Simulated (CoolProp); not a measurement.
The fluid at 293.15 K and 0.479 MPa expands adiabatically to 0.0415 MPa with isentropic efficiency 0.7. The same conditions are run with several fluids, on thermodynamics alone (safety and materials aside).

Computed with CoolProp (reference Helmholtz-energy equation of state of each fluid (R1234yf: Lemmon 2022; R143a: Lemmon and Jacobsen 2000; fluorine: de Reuck 1990; CH3F (R41): Lemmon 2006; R125: Lemmon 2005)).

Question: Rank R1234yf, R143a, fluorine, CH3F (R41), R125 by work (kJ/kg), highest first.

Answer: CH3F (R41) (90.5), fluorine (79.8), R143a (40.7), R1234yf (30.6), R125 (29.5)

| fluid | final temperature (K) | final density (kg/m³) |
|---|---|---|
| R1234yf | 247.0 | 2.34 |
| R143a | 236.7 | 1.80 |
| fluorine | 192.5 | 0.986 |
| CH3F (R41) | 199.0 | 0.867 |
| R125 | 246.4 | 2.46 |
